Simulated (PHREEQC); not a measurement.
Predominance of Al at 25 °C: total Al 1e-05 mol/kgw, C(4) 0.00021, in an inert sodium salt; pH is set by adding NaOH or an inert acid, and the ionic strength runs from 0.10 to 0.67 mol/kgw over the map. No CO2 enters from the air. The second axis is log10 of total S(6) in mol/kgw; Al is present as Al, under 0.21 atm of O2. The run lets Gibbsite, Basaluminite precipitate or redissolve, and no other solid.  Each point names the form that holds most of the Al.

Equilibrium calculation in PHREEQC: ion-association model, wateq4f.dat.

```
log total S(6) | pH from 4 to 13 in steps of 0.56
  -0.9 | D D D A A A A A A A B B B B B B B
 -1.23 | D D A A A A A A A A B B B B B B B
 -1.57 | D D A A A A A A A A B B B B B B B
  -1.9 | D D A A A A A A A A B B B B B B B
 -2.23 | D D A A A A A A A A B B B B B B B
 -2.57 | C C A A A A A A A A B B B B B B B
  -2.9 | C C A A A A A A A A B B B B B B B
 -3.23 | C C A A A A A A A A B B B B B B B
 -3.57 | C C A A A A A A A A B B B B B B B
  -3.9 | C C A A A A A A A A B B B B B B B
 -4.23 | C C A A A A A A A A B B B B B B B
 -4.57 | C C A A A A A A A A B B B B B B B
  -4.9 | C C A A A A A A A A B B B B B B B
```

Key: A = Gibbsite (solid), B = Al(OH)4-, C = Al+3, D = AlSO4+.

Phases and species missing from the database can't appear, and slow reactions may keep a real system off this map.
